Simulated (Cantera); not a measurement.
A freely propagating, adiabatic, planar premixed flame of 14.3 % CH4, 17.2 % O2, 68.4 % N2, equivalence ratio 1.7, unburnt at 400 K and 4950 Torr; mixture-averaged transport, grid criteria slope 0.08 and curve 0.16, no radiation.

Model: GRI-Mech 3.0 (53 species, 325 reactions), integrated in Cantera. Burning velocities carry a grid error of a few per cent, more on coarse grids.

### Question
Predict: laminar burning velocity; thermal thickness; peak x(C2H4); peak x(CH2CO); peak x(O); peak x(H2O2).

### Answer
laminar burning velocity: 7.13 cm/s
thermal thickness: 0.396 mm
peak x(C2H4): 0.00271
peak x(CH2CO): 0.000647
peak x(O): 4.91e-6
peak x(H2O2): 7.55e-5
